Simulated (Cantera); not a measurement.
Input: 1 mol Ti(NMe2)4, 9.3 mol NH3, 11 mol N2, equilibrated at 1950 K and 3200 Pa.

These are equilibrium values from Cantera (NASA tables, ideal gas, pure condensed phases), not measurements of a reactor. Candidate condensed phases: C, C6H6, C7H8, C8H18, Ti, TiC, TiN; 93 gas species. The feed counts by its element totals alone. TiC: taken at fixed stoichiometry. Rates play no part.

Base state: H2 0.588, N2 0.401, HCN 0.00585, H 0.00491, C2H2 (acetylene) 0.000321, HNC 0.000303 (mole fractions); condensed: C(graphite) + TiC(s).

Q: What changes in the equilibrium state with this change: pressure from 3200 Pa to 12.0 Pa?

A: 
| species | before | after |
|---|---|---|
| H2 | 0.588 | 0.531 |
| N2 | 0.401 | 0.386 |
| H | 0.00491 | 0.0763 |
| CN | 1.02e-6 | 1.64e-5 |
| C2H2 (acetylene) | 0.000321 | 0.000290 |
| C(graphite), mol | 6.70 | 6.71 |
| TiC(s), mol | 1.00 | 1.000 |
